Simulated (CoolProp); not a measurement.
The fluid at 293.15 K and 0.325 MPa (liquid) is heated at constant pressure to 328.8 K. The same conditions are run with several fluids, on thermodynamics alone (safety and materials aside).

Values from CoolProp's reference Helmholtz-energy equation of state of each fluid (neopentane: Lemmon 2006; n-decane: Lemmon 2006; trans-2-butene: Lemmon 2005; acetone: Lemmon 2006; n-dodecane: Lemmon 2004).

```json
[
 {"fluid": "neopentane", "heat (kJ/kg)": "___", "final phase": "gas", "final density (kg/m³)": "9.43"},
 {"fluid": "n-decane", "heat (kJ/kg)": "___", "final phase": "liquid", "final density (kg/m³)": "703"},
 {"fluid": "trans-2-butene", "heat (kJ/kg)": "442", "final phase": "gas", "final density (kg/m³)": "___"},
 {"fluid": "acetone", "heat (kJ/kg)": "___", "final phase": "liquid", "final density (kg/m³)": "750"},
 {"fluid": "n-dodecane", "heat (kJ/kg)": "80.4", "final phase": "liquid", "final density (kg/m³)": "723"}
]
```

Task: Some entries are withheld; supply them.

Result: 
- neopentane, heat (kJ/kg): 365
- n-decane, heat (kJ/kg): 79.9
- trans-2-butene, final density (kg/m³): 7.19
- acetone, heat (kJ/kg): 77.6
